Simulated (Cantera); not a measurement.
Feed: 1 mol Si, 7.7 mol HBr, 0.11 mol H2, equilibrated at 1450 K and 0.100 bar.

Equilibrium computed with Cantera from the NASA thermochemical tables; the gas is ideal and each condensed phase is pure. Candidate condensed phases: Br2, Si; 19 gas species. The tables' values for SiBr3 are old estimates; treat these amounts as uncertain. Kinetics and transport are ignored.

Base state: HBr 0.613, H2 0.243, SiBr4 0.0803, SiBr2 0.0445, SiBr3 0.0126, Br 0.00454, SiHBr3 0.00171, Br2 4.00e-5 (mole fractions); condensed: gas only.

Q: What changes in the equilibrium state with this change: pressure from 0.100 bar to 0.190 bar?

A: 
```csv
species,before,after
HBr,0.613,0.596
H2,0.243,0.260
SiBr4,0.0803,0.0957
SiBr2,0.0445,0.0316
SiBr3,0.0126,0.0116
Br,0.00454,0.00310
SiH2Br2,1.74e-5,2.51e-5
```

Q: What changes in the equilibrium state with this change: temperature from 1450 K to 725 K?

A: 
```tsv
species	before	after
HBr	0.613	0.543
H2	0.243	0.310
SiBr4	0.0803	0.147
SiBr2	0.0445	<1e-9
SiBr3	0.0126	1.96e-8
Br	0.00454	1.19e-8
SiH2Br2	1.74e-5	<1e-9
```

Q: What changes in the equilibrium state with this change: temperature from 1450 K to 1073.15 K?

A: 
| species | before | after |
|---|---|---|
| HBr | 0.613 | 0.544 |
| H2 | 0.243 | 0.309 |
| SiBr4 | 0.0803 | 0.146 |
| SiBr2 | 0.0445 | 4.29e-5 |
| SiBr3 | 0.0126 | 0.000207 |
| H | 1.47e-5 | 2.47e-8 |
| Br | 0.00454 | 4.15e-5 |
| Br2 | 4.00e-5 | 1.05e-6 |
